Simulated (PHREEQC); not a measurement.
PHREEQC input (ion-association model, wateq4f.dat):

```
SOLUTION 1
  temp 25
  units mmol/kgw
  pH 7 charge
  Cs 3.2
END
```

Output (species under 1e-12 mol/kgw left out):

```
Initial solution 1.

-----------------------------Solution composition------------------------------

	Elements           Molality       Moles

	Cs                3.200e-03   3.200e-03

----------------------------Description of solution----------------------------

                                       pH  =  11.478      Charge balance
                                       pe  =   4.000
                        Activity of water  =   1.000
                 Ionic strength (mol/kgw)  =   3.200e-03
                       Mass of water (kg)  =   1.000e+00
                 Total alkalinity (eq/kg)  =   3.200e-03
                       Temperature (°C)  =  25.00
                  Electrical balance (eq)  =  -6.418e-17
 Percent error, 100*(Cat-|An|)/(Cat+|An|)  =  -0.00
                               Iterations  =   8
                                  Total H  = 1.110156e+02
                                  Total O  = 5.550942e+01

----------------------------Distribution of species----------------------------

                                               Log       Log       Log    mole V
   Species          Molality    Activity  Molality  Activity     Gamma  cm³/mol

   OH-             3.200e-03   3.006e-03    -2.495    -2.522    -0.027     (0)
   H+              3.524e-12   3.329e-12   -11.453   -11.478    -0.025      0.00
   H2O             5.551e+01   9.999e-01     1.744    -0.000     0.000     18.07
Cs            3.200e-03
   Cs+             3.200e-03   3.008e-03    -2.495    -2.522    -0.027     (0)

------------------------------Saturation indices-------------------------------

  Phase               SI** log IAP   log K(298 K,   1 atm)

  H2(g)           -30.96    -34.11   -3.15  H2
  H2O(g)           -1.51     -0.00    1.51  H2O
  O2(g)           -21.28    -24.17   -2.89  O2

**For a gas, SI = log10(fugacity). Fugacity = pressure * phi / 1 atm.
  For ideal gases, phi = 1.
```

No solid was allowed to form. Species that the database lacks are ignored. Rows of some solids may be left out of the saturation table. The pe isn't typed and stays at its default of 4, so the indices of metals, sulfur and redox gases mean little.
